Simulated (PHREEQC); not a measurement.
Part of a PHREEQC output (ion-association model, phreeqc.dat) (species under 1e-09 mol/kgw left out):

```
Initial solution 1.

-----------------------------Solution composition------------------------------

	Elements           Molality       Moles

	Fe(2)             2.800e-03   2.800e-03
	S(6)              4.000e-03   4.000e-03

----------------------------Description of solution----------------------------

                                       pH  =   2.795      Charge balance
                                       pe  =   4.000
    Specific Conductance (µS/cm,  55°C)  = 2058
                        Density (g/cm³)  =   0.98620
                               Volume (L)  =   1.01455
                        Activity of water  =   1.000
                 Ionic strength (mol/kgw)  =   1.076e-02
                       Mass of water (kg)  =   1.000e+00
                 Total alkalinity (eq/kg)  =  -2.400e-03
                       Temperature (°C)  =  55.00
                  Electrical balance (eq)  =   2.205e-12
 Percent error, 100*(Cat-|An|)/(Cat+|An|)  =   0.00
                               Iterations  =   6
                                  Total H  = 1.110148e+02
                                  Total O  = 5.552222e+01

----------------------------Distribution of species----------------------------

                                               Log       Log       Log    mole V
   Species          Molality    Activity  Molality  Activity     Gamma  cm³/mol

   H+              1.769e-03   1.603e-03    -2.752    -2.795    -0.043      0.00
   H2O             5.551e+01   9.999e-01     1.744    -0.000     0.000     18.28
Fe(2)         2.800e-03
   Fe+2            2.100e-03   1.370e-03    -2.678    -2.863    -0.186    -20.65
   FeSO4           6.896e-04   6.913e-04    -3.161    -3.160     0.001     -3.01
   FeHSO4+         1.022e-05   9.132e-06    -4.990    -5.039    -0.049     (0)
   FeOH+           2.312e-09   2.071e-09    -8.636    -8.684    -0.048     (0)
S(6)          4.000e-03
   SO4-2           2.679e-03   1.724e-03    -2.572    -2.763    -0.191     16.43
   FeSO4           6.896e-04   6.913e-04    -3.161    -3.160     0.001     -3.01
   HSO4-           6.207e-04   5.545e-04    -3.207    -3.256    -0.049     41.43
   FeHSO4+         1.022e-05   9.132e-06    -4.990    -5.039    -0.049     (0)

------------------------------Saturation indices-------------------------------

  Phase               SI** log IAP   log K(328 K,   1 atm)

  H2(g)           -13.72    -16.86   -3.14  H2
  H2O(g)           -0.81     -0.00    0.81  H2O
  Melanterite      -3.72     -5.63   -1.91  FeSO4:7H2O
  O2(g)           -46.82    -49.87   -3.05  O2

**For a gas, SI = log10(fugacity). Fugacity = pressure * phi / 1 atm.
  For ideal gases, phi = 1.
```

Task: What share of the Fe does its main species hold, and what mean charge does dissolved Fe carry?

Result: Fe+2 holds 75 % of the Fe; over all its species the charge per Fe is 1.50.

Precipitation was switched off in this run. At this temperature some constants are extrapolated from 25 °C, and those without enthalpy data are left unchanged. Rows of some solids may be left out of the saturation table. The pe isn't typed and stays at its default of 4, so the indices of metals, sulfur and redox gases mean little. Solids whose constants lack an enthalpy keep their 25 °C log K in the table.
